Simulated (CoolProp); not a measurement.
A single-stage vapour-compression cycle with the fluid: evaporating at 260.15 K (dew point), condensing at 294.15 K (bubble point), superheat 2 K, subcooling 8 K, compressor efficiency 0.75, no pressure losses. The same conditions are run with several fluids, on thermodynamics alone (safety and materials aside).

Model: reference Helmholtz-energy equation of state of each fluid (R1234ze(E): Thol 2016; R1224YDZ: Akasaka 2023; cis-2-butene: Lemmon 2005; R115: Lemmon 2016; C3F8 (R218): Lemmon 2006; R152A: Outcalt 1996), in CoolProp.

| fluid | cooling COP | pressure ratio | discharge temperature (K) | refrigerating effect (kJ/kg) | volumetric capacity (kJ/m³) |
|---|---|---|---|---|---|
| R1234ze(E) | 5.25 | 3.38 | 303.6 | 159 | 1140 |
| R1224YDZ | 5.35 | 4.24 | 304.6 | 155 | 325 |
| cis-2-butene | 5.39 | 3.67 | 314.9 | 377 | 508 |
| R115 | 5.01 | 2.84 | 296.4 | 89.4 | 1990 |
| C3F8 (R218) | 4.81 | 2.93 | 294.2 | 69.4 | 1760 |
| R152A | 5.29 | 3.28 | 320.4 | 278 | 1440 |

The compression ends wet for: C3F8 (R218).
